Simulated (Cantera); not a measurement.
A perfectly stirred reactor is fed with C2H6 : O2 : N2 = 1 : 3.89 : 14.6 (molar parts), equivalence ratio 0.90, at 5.00 bar; it is adiabatic with a 425 K inlet, and is followed from long to short residence time, starting on the burning branch (τ in s: 0.11, 0.047, 0.019, 0.008, 0.0033, 0.0014, 0.00056, 0.00023, 9.5e-05, 3.9e-05, 1.6e-05).

Model: GRI-Mech 3.0 (53 species, 325 reactions), integrated in Cantera.

One state of this run: T (K) = 2217; x C2H6 = 3.77e-6; x O2 = 0.0232; x H = 0.000508; x O = 0.000750; x H2O = 0.144. x: mole fraction; the columns are a selection and need not sum to one.

Which value of τ (s) does it belong to?
(A) 0.0014
(B) 1.6e-5
(C) 0.00056
(D) 3.9e-5

A, 0.0014
